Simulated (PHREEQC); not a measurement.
NaOH is added in steps, without added water, to 1 kg of water holding 0.0033 mol/kgw HF, 0.00019 mol/kgw NaF and 0.0013 mol/kgw H2SiF6, at 25 °C. Oxygen is held at 0.21 atm. CO2 from the air is kept out. Precipitation was switched off in this run.

Base run: PHREEQC, ion-association model, wateq4f.dat. Each further column changes one thing. The table gives H4SiO4 (mol/kgw).

| NaOH added (mol) | base | all activity coefficients set to 1 | database phreeqc.dat | Davies equation for every ion | Debye-Hückel limiting law |
|---|---|---|---|---|---|
| 0 | 6.84e-5 | 7.86e-5 | 6.55e-5 | 6.80e-5 | 6.73e-5 |
| 0.002437 | 5.73e-5 | 6.24e-5 | 5.56e-5 | 5.70e-5 | 5.67e-5 |
| 0.004063 | 8.91e-5 | 9.29e-5 | 8.78e-5 | 8.89e-5 | 8.88e-5 |
| 0.0065 | 0.000368 | 0.000372 | 0.000367 | 0.000367 | 0.000367 |
| 0.008937 | 0.000866 | 0.000869 | 0.000866 | 0.000866 | 0.000865 |
| 0.01056 | 0.00122 | 0.00122 | 0.00122 | 0.00122 | 0.00122 |
| 0.013 | 0.000113 | 0.000113 | 0.000114 | 0.000113 | 0.000113 |

SiF6-2 is the database's only silicon fluoride. In at least one series the solution becomes supersaturated in solids that the run did not let form, among them Chalcedony. phreeqc.dat and wateq4f.dat share most of their constants, so their agreement is no independent check.
